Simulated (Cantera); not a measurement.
Source: NASA polynomial tables (part measured, part estimated), evaluated in Cantera. Values are per mole of reaction as written; species without (g) are pure solids or liquids, kept so even where they would boil at 1 bar. TiO: taken at fixed stoichiometry.

9 TiOCl2(g) → 6 TiCl3 + 2 O2(g) + Ti3O5

```csv
T (K),ΔH° (kJ),ΔS° (J/K),ΔG° (kJ),log10 K
300,-1879.4,-1510.0,-1426.4,248.35
450,-1856.3,-1447.8,-1204.8,139.85
460,-1841.6,-1415.0,-1190.7,135.20
470,(withheld),(withheld),(withheld),(withheld)
480,-1838.6,-1408.7,-1162.4,126.50
490,-1837.1,-1405.7,-1148.4,122.42
500,-1835.7,-1402.7,-1134.3,118.50
510,-1834.2,-1399.7,-1120.3,114.74
520,(withheld),(withheld),(withheld),(withheld)
530,-1831.2,-1394.0,-1092.4,107.66
540,-1829.7,-1391.2,-1078.5,104.32
```

Problem. What belongs in the gaps?

Solution. 
- 470, ΔH° (kJ): -1840.1
- 470, ΔS° (J/K): -1411.8
- 470, ΔG° (kJ): -1176.5
- 470, log10 K: 130.76
- 520, ΔH° (kJ): -1832.7
- 520, ΔS° (J/K): -1396.9
- 520, ΔG° (kJ): -1106.3
- 520, log10 K: 111.13
